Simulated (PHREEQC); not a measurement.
Arsenic or selenium liquor: an equilibrium model

Solution (20 °C): 0.0021 mol/kgw H3AsO4. It is in equilibrium with CO2 at log p = -3.5 (atm). Otherwise closed; pH follows from the charge balance.

Model: ion-association model, wateq4f.dat, run in PHREEQC.

Each row changes one thing in this solution. This is a speciation only: nothing precipitates in the calculation.

```json
[
 {"case": "as made", "pH": "2.81", "ionic strength (mol/kgw)": "0.00163", "H2AsO4- (mol/kgw)": "0.00163", "H3AsO4 (mol/kgw)": "0.000465", "HAsO4-2 (mol/kgw)": "8.07e-8", "HCO3- (mol/kgw)": "3.43e-9"},
 {"case": "H3AsO4 from 0.0021 to 0.021 mol/kgw", "pH": "2.09", "ionic strength (mol/kgw)": "0.00879", "H2AsO4- (mol/kgw)": "0.00879", "H3AsO4 (mol/kgw)": "0.0122", "HAsO4-2 (mol/kgw)": "…", "HCO3- (mol/kgw)": "7.00e-10"},
 {"case": "H3AsO4 replaced by Na2HAsO4 at the same molality", "pH": "7.78", "ionic strength (mol/kgw)": "0.00596", "H2AsO4- (mol/kgw)": "0.000339", "H3AsO4 (mol/kgw)": "…", "HAsO4-2 (mol/kgw)": "0.00176", "HCO3- (mol/kgw)": "0.000335"},
 {"case": "diluted 100-fold with water", "pH": "4.67", "ionic strength (mol/kgw)": "2.13e-5", "H2AsO4- (mol/kgw)": "2.08e-5", "H3AsO4 (mol/kgw)": "…", "HAsO4-2 (mol/kgw)": "…", "HCO3- (mol/kgw)": "…"},
 {"case": "H3AsO4 from 0.0021 to 0.00231 mol/kgw", "pH": "2.77", "ionic strength (mol/kgw)": "0.00177", "H2AsO4- (mol/kgw)": "0.00177", "H3AsO4 (mol/kgw)": "0.000543", "HAsO4-2 (mol/kgw)": "8.12e-8", "HCO3- (mol/kgw)": "3.18e-9"}
]
```

Question: Fill in the missing entries.

Answer: 
- H3AsO4 from 0.0021 to 0.021 mol/kgw, HAsO4-2 (mol/kgw): 9.85e-8
- H3AsO4 replaced by Na2HAsO4 at the same molality, H3AsO4 (mol/kgw): 9.85e-10
- diluted 100-fold with water, H3AsO4 (mol/kgw): 8.32e-8
- diluted 100-fold with water, HAsO4-2 (mol/kgw): 6.79e-8
- diluted 100-fold with water, HCO3- (mol/kgw): 2.45e-7

Complexes and solids missing from the database can't appear.
